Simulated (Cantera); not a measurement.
# Adiabatic ignition

An adiabatic, constant-volume homogeneous reactor starts with CH3OH : O2 : N2 = 1 : 0.75 : 4.3 (molar parts), equivalence ratio 2.0, at 1548 K and 101000 Pa.

Detailed kinetics in Cantera: GRI-Mech 3.0 (53 species, 325 reactions). GRI-Mech 3.0 was tuned for natural gas; its chemistry of methanol as a main component is partial and can be far from experiment.

```json
[
 {"t (s)": "3.00e-6", "T (K)": "1548", "P (bar)": "1.01", "x CH3OH": "0.165", "x O2": "0.124", "x H2O2": "8.57e-8", "x CH2O": "6.18e-5", "x HCO": "2.12e-9", "x H2O": "3.97e-5"},
 {"t (s)": "1.15e-5", "T (K)": "1548", "P (bar)": "1.01", "x CH3OH": "0.165", "x O2": "0.124", "x H2O2": "4.70e-6", "x CH2O": "0.000311", "x HCO": "1.93e-8", "x H2O": "0.000169"},
 {"t (s)": "4.38e-5", "T (K)": "1551", "P (bar)": "1.02", "x CH3OH": "0.162", "x O2": "0.122", "x H2O2": "0.000116", "x CH2O": "0.00273", "x HCO": "5.23e-7", "x H2O": "0.00153"},
 {"t (s)": "0.000168", "T (K)": "2541", "P (bar)": "2.05", "x CH3OH": "<1e-12", "x O2": "0.00115", "x H2O2": "8.96e-8", "x CH2O": "6.08e-9", "x HCO": "5.19e-7", "x H2O": "0.159"},
 {"t (s)": "0.000641", "T (K)": "2693", "P (bar)": "2.15", "x CH3OH": "<1e-12", "x O2": "0.000302", "x H2O2": "4.45e-8", "x CH2O": "8.73e-9", "x HCO": "2.93e-7", "x H2O": "0.168"},
 {"t (s)": "0.00245", "T (K)": "2690", "P (bar)": "2.14", "x CH3OH": "<1e-12", "x O2": "0.000290", "x H2O2": "4.32e-8", "x CH2O": "8.76e-9", "x HCO": "2.91e-7", "x H2O": "0.168"},
 {"t (s)": "0.00936", "T (K)": "2689", "P (bar)": "2.14", "x CH3OH": "<1e-12", "x O2": "0.000287", "x H2O2": "4.28e-8", "x CH2O": "8.77e-9", "x HCO": "2.91e-7", "x H2O": "0.168"},
 {"t (s)": "0.0358", "T (K)": "2689", "P (bar)": "2.14", "x CH3OH": "<1e-12", "x O2": "0.000287", "x H2O2": "4.28e-8", "x CH2O": "8.77e-9", "x HCO": "2.91e-7", "x H2O": "0.168"},
 {"t (s)": "0.137", "T (K)": "2689", "P (bar)": "2.14", "x CH3OH": "<1e-12", "x O2": "0.000287", "x H2O2": "4.28e-8", "x CH2O": "8.77e-9", "x HCO": "2.91e-7", "x H2O": "0.168"},
 {"t (s)": "0.523", "T (K)": "2689", "P (bar)": "2.14", "x CH3OH": "<1e-12", "x O2": "0.000287", "x H2O2": "4.28e-8", "x CH2O": "8.77e-9", "x HCO": "2.91e-7", "x H2O": "0.168"},
 {"t (s)": "2.00", "T (K)": "2689", "P (bar)": "2.14", "x CH3OH": "<1e-12", "x O2": "0.000287", "x H2O2": "4.28e-8", "x CH2O": "8.77e-9", "x HCO": "2.91e-7", "x H2O": "0.168"}
]
```
x: mole fraction; the columns are a selection and need not sum to one.

- time of steepest temperature rise: 0.119 ms
- temperature at 2.00 s: 2689 K
- equilibrium temperature: 2689 K
- x(CH3OH) at 2.00 s: <1e-12 (gas-phase equilibrium <1e-12)
- x(O2) at 2.00 s: 0.000287 (gas-phase equilibrium 0.000287)
- x(H2O2) at 2.00 s: 4.28e-8 (gas-phase equilibrium 4.28e-8)
